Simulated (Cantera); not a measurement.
Source: NASA polynomial tables (part measured, part estimated), evaluated in Cantera. Values are per mole of reaction as written; species without (g) are pure solids or liquids, kept so even where they would boil at 1 bar. NbO: taken at fixed stoichiometry.

NbO + Nb2O5 ⇌ 3 NbO2(g)

```json
[
 {"T (K)": "850", "ΔH° (kJ)": "[?]", "ΔS° (J/K)": "[?]", "ΔG° (kJ)": "[?]", "log10 K": "[?]"},
 {"T (K)": "950", "ΔH° (kJ)": "1685.6", "ΔS° (J/K)": "577.4", "ΔG° (kJ)": "1137.1", "log10 K": "-62.52"},
 {"T (K)": "1050", "ΔH° (kJ)": "1679.6", "ΔS° (J/K)": "571.4", "ΔG° (kJ)": "1079.6", "log10 K": "-53.71"},
 {"T (K)": "1150", "ΔH° (kJ)": "[?]", "ΔS° (J/K)": "[?]", "ΔG° (kJ)": "[?]", "log10 K": "[?]"},
 {"T (K)": "1250", "ΔH° (kJ)": "[?]", "ΔS° (J/K)": "[?]", "ΔG° (kJ)": "[?]", "log10 K": "[?]"},
 {"T (K)": "1350", "ΔH° (kJ)": "[?]", "ΔS° (J/K)": "[?]", "ΔG° (kJ)": "[?]", "log10 K": "[?]"}
]
```

Question: Fill in the missing entries.

Answer: 
- 850, ΔH° (kJ): 1691.4
- 850, ΔS° (J/K): 583.8
- 850, ΔG° (kJ): 1195.1
- 850, log10 K: -73.44
- 1150, ΔH° (kJ): 1673.4
- 1150, ΔS° (J/K): 565.8
- 1150, ΔG° (kJ): 1022.8
- 1150, log10 K: -46.46
- 1250, ΔH° (kJ): 1667.1
- 1250, ΔS° (J/K): 560.5
- 1250, ΔG° (kJ): 966.5
- 1250, log10 K: -40.39
- 1350, ΔH° (kJ): 1660.7
- 1350, ΔS° (J/K): 555.5
- 1350, ΔG° (kJ): 910.7
- 1350, log10 K: -35.24
